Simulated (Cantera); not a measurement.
A Cantera script and what it prints.

```python
import numpy as np
import cantera as ct

gas_names = """
    C CCL CCL2 CCL3 CCL4 CH CHCL CHCL3 CH2 CH2CL2 CH3 CH3CL CH4 C2 C2CL2 C2CL4 C2CL6 C2H C2HCL
    C2H2,acetylene C2H2,vinylidene C2H3,vinyl C2H4 C2H5 C2H6 C3 C3H3,propargyl C3H4,allene C3H4,propyne
    C3H4,cyclo- C3H5,allyl C3H6,propylene C3H6,cyclo- C3H7,n-propyl C3H7,i-propyl C3H8 C4 C4H2
    C4H4,1,3-cyclo- C4H6,butadiene C4H6,2-butyne C4H6,cyclo- C4H8,1-butene C4H8,cis2-buten
    C4H8,tr2-butene C4H8,isobutene C4H8,cyclo- C4H9,n-butyl C4H9,i-butyl C4H9,s-butyl C4H9,t-butyl
    C4H10,isobutane C4H10,n-butane C5 C5H6,1,3cyclo- C5H8,cyclo- C5H10,1-pentene C5H10,cyclo-
    C5H11,pentyl C5H11,t-pentyl C5H12,n-pentane C5H12,i-pentane CH3C(CH3)2CH3 C6H2 C6H5,phenyl C6H6
    C6H10,cyclo- C6H12,1-hexene C6H12,cyclo- C6H13,n-hexyl C7H7,benzyl C7H8 C7H14,1-heptene
    C7H15,n-heptyl C7H16,n-heptane C8H8,styrene C8H10,ethylbenz C8H16,1-octene C8H17,n-octyl
    C8H18,isooctane C8H18,n-octane C9H19,n-nonyl C10H8,naphthale C10H21,n-decyl C12H9,o-bipheny
    C12H10,bipheny CL CL2 H HCL H2 Si SiC SiC2 SiC4H12 SiCL SiCL2 SiCL3 SiCL4 SiH SiHCL3 SiH2 SiH2CL2
    SiH3 SiH3CL SiH4 Si2 Si2C Si3
""".split()
cond_names = """
    C(gr) C6H6(L) C7H8(L) C8H18(L),n-octa Si(cr) Si(L) SiC(b)
""".split()


def load(file, names, dense=False):
    # The tables refer to 1 bar. Condensed volumes are neglected.
    table = {s.name: s for s in ct.Species.list_from_file(file)}
    out = []
    for n in names:
        d = dict(table[n].input_data)
        d["thermo"] = dict(d["thermo"], **{"reference-pressure": 1e5})
        if dense:
            d["equation-of-state"] = {"model": "constant-volume", "density": "1e6 g/cm^3"}
        out.append(ct.Species.from_dict(d))
    return out


gas = ct.Solution(thermo="ideal-gas", species=load("nasa_gas.yaml", gas_names))
cond = {s.name: ct.Solution(thermo="fixed-stoichiometry", species=[s], name=s.name)
        for s in load("nasa_condensed.yaml", cond_names, dense=True)}
atoms = {
    'CH3SiCl3': {'C': 1, 'H': 3, 'Si': 1, 'CL': 3},
    'C3H8': {'C': 3, 'H': 8},
    'H2': {'H': 2},
}
top_T = {'C(gr)': 4500, 'SiC(b)': 3050}  # K; cautious upper limits of use, not melting points


def equilibrate(T, P, feed):
    n = {}
    for name, mol in feed.items():
        for a, k in atoms[name].items():
            n[a] = n.get(a, 0.0) + k * mol
    gas.TPX = T, P, n
    mass = sum(n.values()) * gas.mean_molecular_weight
    gas.equilibrate("TP")
    valid = [c for c in cond.values() if c.min_temp <= T <= top_T.get(c.name, c.max_temp)]
    mix = ct.Mixture([(gas, mass / gas.mean_molecular_weight)] + [(c, 0.0) for c in valid])
    mix.T, mix.P = T, P
    mix.equilibrate("TP", solver="vcs", rtol=1e-11, max_steps=5000)
    return mix


results = []
feed = {'CH3SiCl3': 1, 'C3H8': 0.22, 'H2': 18}  # mol
T = 1473  # K
P = 170  # Pa
mix = equilibrate(T, P, feed)
results.append((T, P, feed, dict(zip(mix.species_names, mix.species_moles))))
x = sorted(zip(gas.X, gas.species_names), reverse=True)
print(f"T = {T:g} K  P = {P:g} Pa  gas = {mix.phase_moles(0):.4g} mol")
print("   x: " + "  ".join(f"{s} {v:.3e}" for v, s in x if v > 1e-06))
print("   condensed (mol): " + ("  ".join(f"{mix.phase(i).name} {mix.phase_moles(i):.4g}"
      for i in range(1, mix.n_phases) if mix.phase_moles(i) > 1e-12) or "none"))
```

It prints:

```
T = 1473 K  P = 170 Pa  gas = 21.88 mol
   x: H2 8.631e-01  HCL 1.361e-01  SiCL2 4.419e-04  H 2.851e-04  CL 3.645e-05  SiCL3 7.939e-06  C2H2,acetylene 5.615e-06  CH4 3.718e-06
   condensed (mol): C(gr) 0.6695  SiC(b) 0.9901
```

Equilibrium computed with Cantera from the NASA thermochemical tables; the gas is ideal and each condensed phase is pure. The feed counts by its element totals alone.
